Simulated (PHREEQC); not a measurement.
0.3 mol of Quartz (SiO2) reacts with 1 kg of water at 80 °C by the database's rate law, with 28 m² per mol, salt factor 1. Oxygen is held at 0.21 atm. CO2 is held at log p = -2.5 (atm). No other solid was allowed to form.

Equilibrium calculation in PHREEQC: ion-association model, phreeqc.dat.

```json
[
 {"time (s)": "1250000", "pH": "5.37", "dissolved Si (mol/kgw)": "5.74e-5", "SI of Quartz": "-0.94"},
 {"time (s)": "3750000", "pH": "5.36", "dissolved Si (mol/kgw)": "0.000153", "SI of Quartz": "-0.52"},
 {"time (s)": "5000000", "pH": "5.36", "dissolved Si (mol/kgw)": "[?]", "SI of Quartz": "-0.42"},
 {"time (s)": "6250000", "pH": "5.36", "dissolved Si (mol/kgw)": "0.000229", "SI of Quartz": "-0.34"},
 {"time (s)": "8750000", "pH": "5.36", "dissolved Si (mol/kgw)": "[?]", "SI of Quartz": "-0.24"},
 {"time (s)": "1.12e7", "pH": "5.36", "dissolved Si (mol/kgw)": "[?]", "SI of Quartz": "-0.18"},
 {"time (s)": "1.25e7", "pH": "5.36", "dissolved Si (mol/kgw)": "[?]", "SI of Quartz": "-0.15"},
 {"time (s)": "1.38e7", "pH": "5.36", "dissolved Si (mol/kgw)": "0.000371", "SI of Quartz": "-0.13"},
 {"time (s)": "1.62e7", "pH": "5.36", "dissolved Si (mol/kgw)": "0.000400", "SI of Quartz": "-0.10"},
 {"time (s)": "1.88e7", "pH": "5.36", "dissolved Si (mol/kgw)": "[?]", "SI of Quartz": "-0.08"},
 {"time (s)": "2.00e7", "pH": "5.36", "dissolved Si (mol/kgw)": "0.000432", "SI of Quartz": "-0.07"}
]
```

Question: What belongs in the gaps?

Answer: 
- 5000000, dissolved Si (mol/kgw): 0.000193
- 8750000, dissolved Si (mol/kgw): 0.000288
- 1.12e7, dissolved Si (mol/kgw): 0.000334
- 1.25e7, dissolved Si (mol/kgw): 0.000354
- 1.88e7, dissolved Si (mol/kgw): 0.000422

At this temperature some constants are extrapolated from 25 °C, and those without enthalpy data are left unchanged.
